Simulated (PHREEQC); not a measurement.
PHREEQC input (ion-association model, phreeqc.dat):

```
SOLUTION 1
  temp 29
  units mol/kgw
  pH 7 charge
  S(6) 0.0011
  Na 0.0431
  C(4) 0.021
END
```

Output (species under 1e-12 mol/kgw left out):

```
Initial solution 1.

-----------------------------Solution composition------------------------------

	Elements           Molality       Moles

	C(4)              2.100e-02   2.100e-02
	Na                4.310e-02   4.310e-02
	S(6)              1.100e-03   1.100e-03

----------------------------Description of solution----------------------------

                                       pH  =  10.829      Charge balance
                                       pe  =   4.000
    Specific Conductance (µS/cm,  29°C)  = 3919
                        Density (g/cm³)  =   0.99834
                               Volume (L)  =   1.00405
                        Activity of water  =   0.999
                 Ionic strength (mol/kgw)  =   5.206e-02
                       Mass of water (kg)  =   1.000e+00
                 Total alkalinity (eq/kg)  =   4.090e-02
                       Total CO2 (mol/kg)  =   2.100e-02
                       Temperature (°C)  =  29.00
                  Electrical balance (eq)  =   5.713e-14
 Percent error, 100*(Cat-|An|)/(Cat+|An|)  =   0.00
                               Iterations  =   8
                                  Total H  = 1.110158e+02
                                  Total O  = 5.557476e+01

----------------------------Distribution of species----------------------------

                                               Log       Log       Log    mole V
   Species          Molality    Activity  Molality  Activity     Gamma  cm³/mol

   OH-             1.139e-03   9.198e-04    -2.944    -3.036    -0.093     -3.73
   H+              1.741e-11   1.482e-11   -10.759   -10.829    -0.070      0.00
   H2O             5.551e+01   9.990e-01     1.744    -0.000     0.000     18.09
C(4)          2.100e-02
   CO3-2           1.341e-02   6.224e-03    -1.872    -2.206    -0.333     -4.25
   NaCO3-          5.347e-03   4.372e-03    -2.272    -2.359    -0.087     -0.27
   HCO3-           2.208e-03   1.822e-03    -2.656    -2.739    -0.083     25.25
   NaHCO3          3.061e-05   3.098e-05    -4.514    -4.509     0.005      1.80
   CO2             5.745e-08   5.814e-08    -7.241    -7.236     0.005     34.63
Na            4.310e-02
   Na+             3.763e-02   3.091e-02    -1.424    -1.510    -0.085     -1.01
   NaCO3-          5.347e-03   4.372e-03    -2.272    -2.359    -0.087     -0.27
   NaSO4-          8.842e-05   7.297e-05    -4.053    -4.137    -0.083     15.37
   NaHCO3          3.061e-05   3.098e-05    -4.514    -4.509     0.005      1.80
S(6)          1.100e-03
   SO4-2           1.012e-03   4.593e-04    -2.995    -3.338    -0.343     15.74
   NaSO4-          8.842e-05   7.297e-05    -4.053    -4.137    -0.083     15.37

------------------------------Saturation indices-------------------------------

  Phase               SI** log IAP   log K(302 K,   1 atm)

  CO2(g)           -5.72     -7.24   -1.51  CO2
  H2(g)           -29.72    -32.83   -3.11  H2
  H2O(g)           -1.40     -0.00    1.40  H2O
  O2(g)           -22.54    -25.46   -2.92  O2

**For a gas, SI = log10(fugacity). Fugacity = pressure * phi / 1 atm.
  For ideal gases, phi = 1.
```

This is a speciation only: nothing precipitates in the calculation. Species that the database lacks are ignored. Rows of some solids may be left out of the saturation table. The pe isn't typed and stays at its default of 4, so the indices of metals, sulfur and redox gases mean little.
